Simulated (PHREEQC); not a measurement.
Part of a PHREEQC output (ion-association model, wateq4f.dat) (species under 1e-09 mol/kgw left out):

```
Initial solution 1.

-----------------------------Solution composition------------------------------

	Elements           Molality       Moles

	Mn(2)             1.200e-02   1.200e-02
	N(5)              1.300e-01   1.300e-01
	Ni                6.500e-02   6.500e-02
	S(6)              1.200e-02   1.200e-02

----------------------------Description of solution----------------------------

                                       pH  =   5.885      Charge balance
                                       pe  =   4.000
                        Activity of water  =   0.996
                 Ionic strength (mol/kgw)  =   2.177e-01
                       Mass of water (kg)  =   1.000e+00
                 Total alkalinity (eq/kg)  =  -5.278e-19
                       Temperature (°C)  =  20.00
                  Electrical balance (eq)  =   2.550e-16
 Percent error, 100*(Cat-|An|)/(Cat+|An|)  =   0.00
                               Iterations  =   6
                                  Total H  = 1.110124e+02
                                  Total O  = 5.594422e+01

----------------------------Distribution of species----------------------------

                                               Log       Log       Log    mole V
   Species          Molality    Activity  Molality  Activity     Gamma  cm³/mol

   H+              1.636e-06   1.302e-06    -5.786    -5.885    -0.099      0.00
   OH-             7.403e-09   5.197e-09    -8.131    -8.284    -0.154     (0)
   H2O             5.551e+01   9.964e-01     1.744    -0.002     0.000     18.05
Mn(2)         1.200e-02
   Mn+2            1.100e-02   3.541e-03    -1.959    -2.451    -0.492     (0)
   MnSO4           8.930e-04   9.389e-04    -3.049    -3.027     0.022     (0)
   Mn(NO3)2        1.084e-04   1.140e-04    -3.965    -3.943     0.022     (0)
   MnOH+           6.261e-08   4.602e-08    -7.203    -7.337    -0.134     (0)
N(5)          1.300e-01
   NO3-            1.298e-01   8.942e-02    -0.887    -1.049    -0.162     (0)
   Mn(NO3)2        1.084e-04   1.140e-04    -3.965    -3.943     0.022     (0)
Ni            6.500e-02
   Ni+2            5.964e-02   1.837e-02    -1.224    -1.736    -0.511     (0)
   NiSO4           5.358e-03   5.633e-03    -2.271    -2.249     0.022     (0)
   NiOH+           1.822e-06   1.357e-06    -5.739    -5.867    -0.128     (0)
   Ni(SO4)2-2      1.686e-06   5.193e-07    -5.773    -6.285    -0.511     (0)
   Ni(OH)2         1.024e-09   1.076e-09    -8.990    -8.968     0.022     (0)
S(6)          1.200e-02
   SO4-2           5.746e-03   1.643e-03    -2.241    -2.784    -0.544     (0)
   NiSO4           5.358e-03   5.633e-03    -2.271    -2.249     0.022     (0)
   MnSO4           8.930e-04   9.389e-04    -3.049    -3.027     0.022     (0)
   Ni(SO4)2-2      1.686e-06   5.193e-07    -5.773    -6.285    -0.511     (0)
   HSO4-           2.579e-07   1.869e-07    -6.589    -6.728    -0.140     (0)

------------------------------Saturation indices-------------------------------

  Phase               SI** log IAP   log K(293 K,   1 atm)

  Birnessite      -14.51     29.09   43.60  MnO2
  Bunsenite        -2.72     10.03   12.75  NiO
  H2(g)           -19.77    -22.90   -3.13  H2
  H2O(g)           -1.64     -0.00    1.64  H2O
  Hausmannite     -14.56     47.72   62.29  Mn3O4
  Manganite        -6.14     19.20   25.34  MnOOH
  MnSO4            -8.10     -5.24    2.86  MnSO4
  Morenosite       -2.13     -4.53   -2.40  NiSO4:7H2O
  Ni(OH)2          -0.39     10.03   10.42  Ni(OH)2
  Ni4(OH)6SO4      -6.42     25.58   32.00  Ni4(OH)6SO4
  Nsutite         -13.48     29.09   42.56  MnO2
  O2(g)           -45.37    -48.23   -2.85  O2
  Pyrochroite      -5.88      9.32   15.20  Mn(OH)2
  Pyrolusite      -13.11     29.09   42.19  MnO2
  Retgersite       -2.48     -4.53   -2.05  NiSO4:6H2O

**For a gas, SI = log10(fugacity). Fugacity = pressure * phi / 1 atm.
  For ideal gases, phi = 1.
```

**Question.** What share of the S does its main species hold, and what mean charge does dissolved S carry?

**Answer.** SO4-2 holds 48 % of the S; over all its species the charge per S is -0.96.

This is a speciation only: nothing precipitates in the calculation. Rows of some solids may be left out of the saturation table. The pe isn't typed and stays at its default of 4, so the indices of metals, sulfur and redox gases mean little.
